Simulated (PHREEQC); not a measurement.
PHREEQC input (ion-association model, phreeqc.dat):

```
SOLUTION_MASTER_SPECIES
  Tma  Tma+  0  Tma  74.145  # tetramethylammonium, taken as a free cation
SOLUTION_SPECIES
  Tma+ = Tma+
    -log_k 0
    -gamma 4.0 0
SOLUTION 1
  temp 20
  units mmol/kgw
  pH 7 charge
  F 25.61
  Tma 0.21
  Si 2.4
END
```

Output:

```
Initial solution 1.

-----------------------------Solution composition------------------------------

	Elements           Molality       Moles

	F                 2.561e-02   2.561e-02
	Si                2.400e-03   2.400e-03
	Tma               2.100e-04   2.100e-04

----------------------------Description of solution----------------------------

                                       pH  =   2.255      Charge balance
                                       pe  =   4.000
    Specific Conductance (µS/cm,  20°C)  = 1823
                        Density (g/cm³)  =   0.99857
                               Volume (L)  =   1.00202
                        Activity of water  =   1.000
                 Ionic strength (mol/kgw)  =   8.657e-03
                       Mass of water (kg)  =   1.000e+00
                 Total alkalinity (eq/kg)  =  -2.540e-02
                       Temperature (°C)  =  20.00
                  Electrical balance (eq)  =  -1.626e-13
 Percent error, 100*(Cat-|An|)/(Cat+|An|)  =  -0.00
                               Iterations  =   8
                                  Total H  = 1.110282e+02
                                  Total O  = 5.550622e+01

----------------------------Distribution of species----------------------------

                                               Log       Log       Log    mole V
   Species          Molality    Activity  Molality  Activity     Gamma  cm³/mol

   H+              6.047e-03   5.554e-03    -2.218    -2.255    -0.037      0.00
   OH-             1.359e-12   1.232e-12   -11.867   -11.909    -0.043     -4.27
   H2O             5.551e+01   9.997e-01     1.744    -0.000     0.000     18.05
F             2.561e-02
   HF              9.703e-03   9.723e-03    -2.013    -2.012     0.001     12.26
   SiF6-2          2.400e-03   1.648e-03    -2.620    -2.783    -0.163     42.45
   F-              1.407e-03   1.276e-03    -2.852    -2.894    -0.043     -1.33
   HF2-            5.025e-05   4.565e-05    -4.299    -4.341    -0.042     21.86
H(0)          4.586e-16
   H2              2.293e-16   2.297e-16   -15.640   -15.639     0.001     28.61
O(0)          0.000e+00
   O2              0.000e+00   0.000e+00   -62.745   -62.744     0.001     29.98
Si            2.400e-03
   SiF6-2          2.400e-03   1.648e-03    -2.620    -2.783    -0.163     42.45
   H4SiO4          1.654e-07   1.658e-07    -6.781    -6.780     0.001     52.53
   H3SiO4-         4.050e-15   3.677e-15   -14.393   -14.435    -0.042     27.89
   H2SiO4-2        4.672e-26   3.220e-26   -25.331   -25.492    -0.162     (0)
Tma           2.100e-04
   Tma+            2.100e-04   1.907e-04    -3.678    -3.720    -0.042     (0)

------------------------------Saturation indices-------------------------------

  Phase               SI** log IAP   log K(293 K,   1 atm)

  Chalcedony       -3.17     -6.78   -3.61  SiO2
  H2(g)           -12.55    -15.64   -3.09  H2
  H2O(g)           -1.63     -0.00    1.63  H2O
  O2(g)           -59.89    -62.74   -2.85  O2
  Quartz           -2.72     -6.78   -4.06  SiO2
  SiO2(a)          -4.03     -6.78   -2.75  SiO2

**For a gas, SI = log10(fugacity). Fugacity = pressure * phi / 1 atm.
  For ideal gases, phi = 1.
```

This is a speciation only: nothing precipitates in the calculation. (CH3)4N+ isn't in the database: it is added as a free cation with an ion size of 4 Å. SiF6-2 is the database's only silicon fluoride. Rows of some solids may be left out of the saturation table. The pe isn't typed and stays at its default of 4, so the indices of metals, sulfur and redox gases mean little. The printed conductance leaves out ions that have no diffusion coefficient in the database.
